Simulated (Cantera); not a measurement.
Input (Python, Cantera) and output of one run.

```python
import numpy as np
import cantera as ct

gas_names = """
    C CCL CCL2 CCL3 CCL4 CH CHCL CHCL3 CH2 CH2CL2 CH3 CH3CL CH4 C2 C2CL2 C2CL4 C2CL6 C2H C2HCL
    C2H2,acetylene C2H2,vinylidene C2H3,vinyl C2H4 C2H5 C2H6 C3 C3H3,propargyl C3H4,allene C3H4,propyne
    C3H4,cyclo- C3H5,allyl C3H6,propylene C3H6,cyclo- C3H7,n-propyl C3H7,i-propyl C3H8 C4 C4H2
    C4H4,1,3-cyclo- C4H6,butadiene C4H6,2-butyne C4H6,cyclo- C4H8,1-butene C4H8,cis2-buten
    C4H8,tr2-butene C4H8,isobutene C4H8,cyclo- C4H9,n-butyl C4H9,i-butyl C4H9,s-butyl C4H9,t-butyl
    C4H10,isobutane C4H10,n-butane C5 C5H6,1,3cyclo- C5H8,cyclo- C5H10,1-pentene C5H10,cyclo-
    C5H11,pentyl C5H11,t-pentyl C5H12,n-pentane C5H12,i-pentane CH3C(CH3)2CH3 C6H2 C6H5,phenyl C6H6
    C6H10,cyclo- C6H12,1-hexene C6H12,cyclo- C6H13,n-hexyl C7H7,benzyl C7H8 C7H14,1-heptene
    C7H15,n-heptyl C7H16,n-heptane C8H8,styrene C8H10,ethylbenz C8H16,1-octene C8H17,n-octyl
    C8H18,isooctane C8H18,n-octane C9H19,n-nonyl C10H8,naphthale C10H21,n-decyl C12H9,o-bipheny
    C12H10,bipheny CL CL2 H HCL H2 Si SiC SiC2 SiC4H12 SiCL SiCL2 SiCL3 SiCL4 SiH SiHCL3 SiH2 SiH2CL2
    SiH3 SiH3CL SiH4 Si2 Si2C Si3
""".split()
cond_names = """
    C(gr) C6H6(L) C7H8(L) C8H18(L),n-octa Si(cr) Si(L) SiC(b)
""".split()


def load(file, names, dense=False):
    # The tables refer to 1 bar. Condensed volumes are neglected.
    table = {s.name: s for s in ct.Species.list_from_file(file)}
    out = []
    for n in names:
        d = dict(table[n].input_data)
        d["thermo"] = dict(d["thermo"], **{"reference-pressure": 1e5})
        if dense:
            d["equation-of-state"] = {"model": "constant-volume", "density": "1e6 g/cm^3"}
        out.append(ct.Species.from_dict(d))
    return out


gas = ct.Solution(thermo="ideal-gas", species=load("nasa_gas.yaml", gas_names))
cond = {s.name: ct.Solution(thermo="fixed-stoichiometry", species=[s], name=s.name)
        for s in load("nasa_condensed.yaml", cond_names, dense=True)}
atoms = {
    'SiH2Cl2': {'Si': 1, 'H': 2, 'CL': 2},
    'CH4': {'C': 1, 'H': 4},
    'H2': {'H': 2},
}
top_T = {'C(gr)': 4500, 'SiC(b)': 3050}  # K; cautious upper limits of use, not melting points


def equilibrate(T, P, feed):
    n = {}
    for name, mol in feed.items():
        for a, k in atoms[name].items():
            n[a] = n.get(a, 0.0) + k * mol
    gas.TPX = T, P, n
    mass = sum(n.values()) * gas.mean_molecular_weight
    gas.equilibrate("TP")
    valid = [c for c in cond.values() if c.min_temp <= T <= top_T.get(c.name, c.max_temp)]
    mix = ct.Mixture([(gas, mass / gas.mean_molecular_weight)] + [(c, 0.0) for c in valid])
    mix.T, mix.P = T, P
    mix.equilibrate("TP", solver="vcs", rtol=1e-11, max_steps=5000)
    return mix


results = []
P = 133.322  # Pa
for T in [1148, 1223, 1298, 1373, 1448, 1523, 1598, 1673, 1748, 1823, 1898]:
    for m in [0.13, 0.23, 0.33, 0.43, 0.53, 0.64, 0.74, 0.84, 0.94, 1]:
        feed = {'SiH2Cl2': 1, 'CH4': m, 'H2': 14}  # mol
        mix = equilibrate(T, P, feed)
        results.append((T, P, feed, dict(zip(mix.species_names, mix.species_moles))))

for T, P, feed, n in results:
    print(f"{T:7g} {feed['CH4']:10.4g}  " + (" + ".join(c for c in cond_names if n.get(c, 0) > 1e-12) or "gas only"))
```

It prints:

```
   1148       0.13  Si(cr) + SiC(b)
   1148       0.23  Si(cr) + SiC(b)
   1148       0.33  Si(cr) + SiC(b)
   1148       0.43  Si(cr) + SiC(b)
   1148       0.53  Si(cr) + SiC(b)
   1148       0.64  Si(cr) + SiC(b)
   1148       0.74  SiC(b)
   1148       0.84  SiC(b)
   1148       0.94  SiC(b)
   1148          1  C(gr) + SiC(b)
   1223       0.13  Si(cr) + SiC(b)
   1223       0.23  Si(cr) + SiC(b)
   1223       0.33  Si(cr) + SiC(b)
   1223       0.43  Si(cr) + SiC(b)
   1223       0.53  Si(cr) + SiC(b)
   1223       0.64  Si(cr) + SiC(b)
   1223       0.74  SiC(b)
   1223       0.84  SiC(b)
   1223       0.94  SiC(b)
   1223          1  C(gr) + SiC(b)
   1298       0.13  Si(cr) + SiC(b)
   1298       0.23  Si(cr) + SiC(b)
   1298       0.33  Si(cr) + SiC(b)
   1298       0.43  Si(cr) + SiC(b)
   1298       0.53  Si(cr) + SiC(b)
   1298       0.64  Si(cr) + SiC(b)
   1298       0.74  SiC(b)
   1298       0.84  SiC(b)
   1298       0.94  SiC(b)
   1298          1  C(gr) + SiC(b)
   1373       0.13  Si(cr) + SiC(b)
   1373       0.23  Si(cr) + SiC(b)
   1373       0.33  Si(cr) + SiC(b)
   1373       0.43  Si(cr) + SiC(b)
   1373       0.53  Si(cr) + SiC(b)
   1373       0.64  Si(cr) + SiC(b)
   1373       0.74  SiC(b)
   1373       0.84  SiC(b)
   1373       0.94  SiC(b)
   1373          1  C(gr) + SiC(b)
   1448       0.13  Si(cr) + SiC(b)
   1448       0.23  Si(cr) + SiC(b)
   1448       0.33  Si(cr) + SiC(b)
   1448       0.43  Si(cr) + SiC(b)
   1448       0.53  Si(cr) + SiC(b)
   1448       0.64  Si(cr) + SiC(b)
   1448       0.74  SiC(b)
   1448       0.84  SiC(b)
   1448       0.94  SiC(b)
   1448          1  C(gr) + SiC(b)
   1523       0.13  Si(cr) + SiC(b)
   1523       0.23  Si(cr) + SiC(b)
   1523       0.33  Si(cr) + SiC(b)
   1523       0.43  Si(cr) + SiC(b)
   1523       0.53  Si(cr) + SiC(b)
   1523       0.64  Si(cr) + SiC(b)
   1523       0.74  SiC(b)
   1523       0.84  SiC(b)
   1523       0.94  SiC(b)
   1523          1  C(gr) + SiC(b)
   1598       0.13  Si(cr) + SiC(b)
   1598       0.23  Si(cr) + SiC(b)
   1598       0.33  Si(cr) + SiC(b)
   1598       0.43  Si(cr) + SiC(b)
   1598       0.53  Si(cr) + SiC(b)
   1598       0.64  SiC(b)
   1598       0.74  SiC(b)
   1598       0.84  SiC(b)
   1598       0.94  SiC(b)
   1598          1  C(gr) + SiC(b)
   1673       0.13  Si(cr) + SiC(b)
   1673       0.23  Si(cr) + SiC(b)
   1673       0.33  Si(cr) + SiC(b)
   1673       0.43  Si(cr) + SiC(b)
   1673       0.53  Si(cr) + SiC(b)
   1673       0.64  SiC(b)
   1673       0.74  SiC(b)
   1673       0.84  SiC(b)
   1673       0.94  SiC(b)
   1673          1  C(gr) + SiC(b)
   1748       0.13  Si(L) + SiC(b)
   1748       0.23  Si(L) + SiC(b)
   1748       0.33  Si(L) + SiC(b)
   1748       0.43  Si(L) + SiC(b)
   1748       0.53  Si(L) + SiC(b)
   1748       0.64  SiC(b)
   1748       0.74  SiC(b)
   1748       0.84  SiC(b)
   1748       0.94  SiC(b)
   1748          1  C(gr) + SiC(b)
   1823       0.13  Si(L) + SiC(b)
   1823       0.23  Si(L) + SiC(b)
   1823       0.33  Si(L) + SiC(b)
   1823       0.43  Si(L) + SiC(b)
   1823       0.53  Si(L) + SiC(b)
   1823       0.64  SiC(b)
   1823       0.74  SiC(b)
   1823       0.84  SiC(b)
   1823       0.94  SiC(b)
   1823          1  C(gr) + SiC(b)
   1898       0.13  Si(L) + SiC(b)
   1898       0.23  Si(L) + SiC(b)
   1898       0.33  Si(L) + SiC(b)
   1898       0.43  Si(L) + SiC(b)
   1898       0.53  SiC(b)
   1898       0.64  SiC(b)
   1898       0.74  SiC(b)
   1898       0.84  SiC(b)
   1898       0.94  SiC(b)
   1898          1  C(gr) + SiC(b)
```

Cantera equilibrium calculation (NASA polynomials, part measured and part estimated; ideal gas, pure solids and liquids). Mutual solubility and eutectic melting of coexisting phases are not modelled. The tables' values for SiCl3 are old estimates.
